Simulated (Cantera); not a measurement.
Input: 1 mol SiHCl₃, a varied amount of C₂H₂, 1.4 mol H₂, at 0.133 bar.

Equilibrium computed with Cantera from the NASA thermochemical tables; the gas is ideal and each condensed phase is pure. Candidate condensed phases: C, C₆H₆, C₇H₈, C₈H₁₈, Si, SiC; 109 gas species. Mutual solubility and eutectic melting of coexisting phases are not modelled. The tables' values for SiCl₃ are old estimates. Kinetics and transport are ignored.

Stable condensed phases, one row left out:

```
T in K \ n(C₂H₂) in mol
         0.011 0.034 0.057 0.081   0.1  0.13  0.15  0.17   0.2  0.22
   1975      A     A     A     A     A     A     A     A     A     A
   1925      A     A     A     A     A     A     A     A     A     A
   1875      A     A     A     A     A     A     A     A     A     A
   1825      A     A     A     A     A     A     A     A     A     A
   1775      A     A     A     A     A     A     A     A     A     A
   1725      A     A     A     A     A     A     A     A     A     A
   1675      A     A     A     A     A     A     A     A     A     A
   1625      A     A     A     A     A     A     A     A     A     A
   1575      A     A     A     A     A     A     A     A     A     A
   1475      B     A     A     A     A     A     A     A     A     A
   1425      B     B     A     A     A     A     A     A     A     A
   1375      B     B     B     A     A     A     A     A     A     A
```

A: SiC; B: Si + SiC.

Give the row for 1525 K.

0.011: SiC; 0.034: SiC; 0.057: SiC; 0.081: SiC; 0.1: SiC; 0.13: SiC; 0.15: SiC; 0.17: SiC; 0.2: SiC; 0.22: SiC.
